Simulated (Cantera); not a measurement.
A freely propagating, adiabatic, planar premixed flame of 2.72 % C3H8, 17.2 % O2, 64.8 % N2, 15.2 % H2O, unburnt at 475 K and 1.18 atm; multicomponent+Soret transport, grid criteria slope 0.08 and curve 0.16, no radiation.

Detailed kinetics in Cantera: GRI-Mech 3.0 (53 species, 325 reactions). GRI-Mech 3.0 was tuned for natural gas; its chemistry of propane as a main component is partial and can be far from experiment. Burning velocities carry a grid error of a few per cent, more on coarse grids.

Q: Predict: laminar burning velocity; thermal thickness; peak x(H2O2); peak x(HCO); peak x(CH2O).

A: 
| Item | Value |
|---|---|
| laminar burning velocity | 44.3 cm/s |
| thermal thickness | 0.462 mm |
| peak x(H2O2) | 4.63e-5 |
| peak x(HCO) | 2.00e-5 |
| peak x(CH2O) | 0.00144 |
